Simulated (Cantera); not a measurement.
# Silicon carbide growth: SiCl4 + CH4 + H2

Charge: 1 mol SiCl4, 1.7 mol CH4, 2000 mol H2.

Equilibrium computed with Cantera from the NASA thermochemical tables; the gas is ideal and each condensed phase is pure. Candidate condensed phases: C, C6H6, C7H8, C8H18, Si, SiC; 109 gas species. The tables' values for SiCl3 are old estimates. Rates play no part.

Stable condensed phases:

```
T in K \ P in Pa
            100    220    460   1000   2200   4600  10000  22000  46000 100000
   1873       A      B      B      B      B      B      B      B      B      B
   1798       A      A      A      A      B      B      B      B      B      B
   1723       A      A      A      A      A      A      A      B      B      B
   1648       A      A      A      A      A      A      A      B      B      B
   1573       A      A      A      A      A      A      A      B      B      B
   1498       A      A      A      A      A      A      A      B      B      B
   1423       A      A      A      A      A      A      B      B      B      B
   1348       A      A      A      A      A      A      B      B      B      B
   1273       A      A      A      A      A      B      B      B      B      B
   1198       A      A      A      A      B      B      B      B      B      B
   1123       A      A      A      A      B      B      B      B      B      B
   1048       A      A      A      B      B      B      B      B      B      B
```

A: C + SiC; B: SiC.
